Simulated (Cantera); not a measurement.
A Cantera script and what it prints.

```python
import numpy as np
import cantera as ct

gas_names = [...]  # 87 gases of nasa_gas.yaml made of C, H, Si
cond_names = """
    C(gr) C6H6(L) C7H8(L) C8H18(L),n-octa Si(cr) Si(L) SiC(b)
""".split()


# ... load() reads the species with a 1 bar reference pressure and builds the phases ...
atoms = {
    'Si(CH3)4': {'Si': 1, 'C': 4, 'H': 12},
    'C2H2': {'C': 2, 'H': 2},
    'H2': {'H': 2},
}
top_T = {'C(gr)': 4500, 'SiC(b)': 3050}  # K; cautious upper limits of use, not melting points


# ... equilibrate(T, P, feed) seeds the gas with the atoms and calls Mixture.equilibrate('TP', solver="vcs", rtol=1e-11, max_steps=5000) ...
results = []
P = 940  # Pa
for T in [1173, 1323, 1473, 1623, 1773, 1923, 2073, 2223, 2373, 2523]:
    for m in [46, 130, 210, 300, 380, 460, 550, 630, 710]:
        feed = {'Si(CH3)4': 1, 'C2H2': 0.18, 'H2': m}  # mol
        mix = equilibrate(T, P, feed)
        results.append((T, P, feed, dict(zip(mix.species_names, mix.species_moles))))

for T, P, feed, n in results:
    print(f"{T:7g} {feed['H2']:10.4g}  " + (" + ".join(c for c in cond_names if n.get(c, 0) > 1e-12) or "gas only"))
```

It prints:

```
   1173         46  C(gr) + SiC(b)
   1173        130  C(gr) + SiC(b)
   1173        210  C(gr) + SiC(b)
   1173        300  C(gr) + SiC(b)
   1173        380  C(gr) + SiC(b)
   1173        460  C(gr) + SiC(b)
   1173        550  C(gr) + SiC(b)
   1173        630  C(gr) + SiC(b)
   1173        710  C(gr) + SiC(b)
   1323         46  C(gr) + SiC(b)
   1323        130  C(gr) + SiC(b)
   1323        210  C(gr) + SiC(b)
   1323        300  C(gr) + SiC(b)
   1323        380  C(gr) + SiC(b)
   1323        460  C(gr) + SiC(b)
   1323        550  C(gr) + SiC(b)
   1323        630  C(gr) + SiC(b)
   1323        710  C(gr) + SiC(b)
   1473         46  C(gr) + SiC(b)
   1473        130  C(gr) + SiC(b)
   1473        210  C(gr) + SiC(b)
   1473        300  C(gr) + SiC(b)
   1473        380  C(gr) + SiC(b)
   1473        460  C(gr) + SiC(b)
   1473        550  C(gr) + SiC(b)
   1473        630  C(gr) + SiC(b)
   1473        710  C(gr) + SiC(b)
   1623         46  C(gr) + SiC(b)
   1623        130  C(gr) + SiC(b)
   1623        210  C(gr) + SiC(b)
   1623        300  C(gr) + SiC(b)
   1623        380  C(gr) + SiC(b)
   1623        460  C(gr) + SiC(b)
   1623        550  C(gr) + SiC(b)
   1623        630  C(gr) + SiC(b)
   1623        710  C(gr) + SiC(b)
   1773         46  C(gr) + SiC(b)
   1773        130  C(gr) + SiC(b)
   1773        210  C(gr) + SiC(b)
   1773        300  C(gr) + SiC(b)
   1773        380  C(gr) + SiC(b)
   1773        460  C(gr) + SiC(b)
   1773        550  C(gr) + SiC(b)
   1773        630  C(gr) + SiC(b)
   1773        710  C(gr) + SiC(b)
   1923         46  C(gr) + SiC(b)
   1923        130  C(gr) + SiC(b)
   1923        210  C(gr) + SiC(b)
   1923        300  C(gr) + SiC(b)
   1923        380  C(gr) + SiC(b)
   1923        460  C(gr) + SiC(b)
   1923        550  C(gr) + SiC(b)
   1923        630  C(gr) + SiC(b)
   1923        710  C(gr) + SiC(b)
   2073         46  C(gr) + SiC(b)
   2073        130  C(gr) + SiC(b)
   2073        210  C(gr) + SiC(b)
   2073        300  C(gr) + SiC(b)
   2073        380  C(gr) + SiC(b)
   2073        460  C(gr) + SiC(b)
   2073        550  C(gr) + SiC(b)
   2073        630  C(gr) + SiC(b)
   2073        710  C(gr) + SiC(b)
   2223         46  C(gr) + SiC(b)
   2223        130  C(gr)
   2223        210  C(gr)
   2223        300  C(gr)
   2223        380  C(gr)
   2223        460  C(gr)
   2223        550  C(gr)
   2223        630  C(gr)
   2223        710  C(gr)
   2373         46  C(gr)
   2373        130  C(gr)
   2373        210  C(gr)
   2373        300  C(gr)
   2373        380  gas only
   2373        460  gas only
   2373        550  gas only
   2373        630  gas only
   2373        710  gas only
   2523         46  C(gr)
   2523        130  C(gr)
   2523        210  gas only
   2523        300  gas only
   2523        380  gas only
   2523        460  gas only
   2523        550  gas only
   2523        630  gas only
   2523        710  gas only
```

Cantera equilibrium calculation (NASA polynomials, part measured and part estimated; ideal gas, pure solids and liquids).
